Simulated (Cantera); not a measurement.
## Roasting and sulfation: FeS + O2 + CO2

A closed system holds: 1 mol FeS, a varied amount of O2, 0.15 mol CO2, at 6000 Torr.

Method: chemical equilibrium by Gibbs-energy minimisation in Cantera with the NASA 1993 tables (ideal gas, pure condensed phases). Candidate condensed phases: C, Fe, Fe(CO)5, FeO, FeS, FeSO4, FeS2, Fe2O3, Fe2(SO4)3, Fe3O4, S; 25 gas species. Metal and sulfide melt together well below either melting point, which pure phases cannot show. Mutual solubility and eutectic melting of coexisting phases are not modelled. The tables' stoichiometric FeO is somewhat more stable than real wüstite, so its field is too wide. FeO, FeS: taken at fixed stoichiometry. Kinetics and transport are ignored.

Map the stable condensed phases over T = 1050, 1075, 1100, 1125, 1150, 1175, 1200, 1225, 1250, 1275, 1300, 1325 °C and n(O2) in mol = 0.21, 0.3, 0.44, 0.64, 0.93, 1.3, 2, 2.9, 4.2, 6.1.


```
T in °C \ n(O2) in mol
         0.21  0.3 0.44 0.64 0.93  1.3    2  2.9  4.2  6.1
   1325     A    A    A    A    A    A    B    B    B    B
   1300     A    A    A    A    A    A    B    B    B    B
   1275     A    A    A    A    A    A    B    B    B    B
   1250     A    A    C    C    C    C    B    B    B    B
   1225     C    C    C    C    C    C    B    B    B    B
   1200     C    C    C    C    C    C    B    B    B    B
   1175     C    C    C    C    C    C    B    B    B    B
   1150     C    C    C    C    C    C    B    B    B    B
   1125     C    C    C    C    C    C    B    B    B    B
   1100     C    C    C    C    C    C    B    B    B    B
   1075     C    C    C    C    C    C    B    B    B    B
   1050     C    C    C    C    C    C    B    B    B    B
```
A: FeO + FeS; B: Fe2O3; C: FeS + Fe3O4.
